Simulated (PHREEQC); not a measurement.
Part of a PHREEQC output (ion-association model, wateq4f.dat) (species under 1e-09 mol/kgw left out):

```
Initial solution 1.

-----------------------------Solution composition------------------------------

	Elements           Molality       Moles

	F                 1.323e-02   1.323e-02
	K                 2.300e-04   2.300e-04
	N(-3)             6.000e-03   6.000e-03
	P                 7.400e-05   7.400e-05
	Si                1.700e-05   1.700e-05

----------------------------Description of solution----------------------------

                                       pH  =   3.157      Charge balance
                                       pe  =   4.000
                        Activity of water  =   1.000
                 Ionic strength (mol/kgw)  =   7.001e-03
                       Mass of water (kg)  =   1.000e+00
                 Total alkalinity (eq/kg)  =  -7.074e-03
                       Temperature (°C)  =  20.00
                  Electrical balance (eq)  =  -1.559e-19
 Percent error, 100*(Cat-|An|)/(Cat+|An|)  =  -0.00
                               Iterations  =  14
                                  Total H  = 1.110436e+02
                                  Total O  = 5.550651e+01

----------------------------Distribution of species----------------------------

                                               Log       Log       Log    mole V
   Species          Molality    Activity  Molality  Activity     Gamma  cm³/mol

   H+              7.537e-04   6.971e-04    -3.123    -3.157    -0.034      0.00
   H2O             5.551e+01   9.997e-01     1.744    -0.000     0.000     18.05
F             1.323e-02
   F-              6.736e-03   6.163e-03    -2.172    -2.210    -0.039     (0)
   HF              5.884e-03   5.894e-03    -2.230    -2.230     0.001     (0)
   HF2-            1.461e-04   1.336e-04    -3.835    -3.874    -0.039     (0)
   H2F2            1.080e-04   1.082e-04    -3.967    -3.966     0.001     (0)
   SiF6-2          1.700e-05   1.207e-05    -4.770    -4.918    -0.149     (0)
K             2.300e-04
   K+              2.300e-04   2.105e-04    -3.638    -3.677    -0.039     (0)
N(-3)         6.000e-03
   NH4+            6.000e-03   5.497e-03    -2.222    -2.260    -0.038     (0)
   NH3             3.137e-09   3.137e-09    -8.503    -8.503     0.000     (0)
P             7.400e-05
   H2PO4-          6.797e-05   6.244e-05    -4.168    -4.205    -0.037     (0)
   H3PO4           6.022e-06   6.031e-06    -5.220    -5.220     0.001     (0)
   HPO4-2          7.615e-09   5.405e-09    -8.118    -8.267    -0.149     (0)
Si            1.700e-05
   SiF6-2          1.700e-05   1.207e-05    -4.770    -4.918    -0.149     (0)

------------------------------Saturation indices-------------------------------

  Phase               SI** log IAP   log K(293 K,   1 atm)

  Chalcedony       -5.80     -9.41   -3.61  SiO2
  Cristobalite     -5.76     -9.41   -3.66  SiO2
  H2(g)           -14.31    -17.44   -3.13  H2
  H2O(g)           -1.64     -0.00    1.64  H2O
  NH3(g)          -10.38     -8.50    1.87  NH3
  O2(g)           -56.28    -59.14   -2.85  O2
  Quartz           -5.36     -9.41   -4.06  SiO2
  Silicagel        -6.34     -9.41   -3.07  SiO2
  SiO2(a)          -6.66     -9.41   -2.75  SiO2

**For a gas, SI = log10(fugacity). Fugacity = pressure * phi / 1 atm.
  For ideal gases, phi = 1.
```

Task: What share of the P does its main species hold, and what mean charge does dissolved P carry?

Result: H2PO4- holds 92 % of the P; over all its species the charge per P is -0.92.

This is a speciation only: nothing precipitates in the calculation. Complexes and solids missing from the database can't appear. H3PO4, which wateq4f.dat lacks, is added to it with the constant of phreeqc.dat. SiF6-2 is the database's only silicon fluoride. Rows of some solids may be left out of the saturation table. The pe isn't typed and stays at its default of 4, so the indices of metals, sulfur and redox gases mean little.
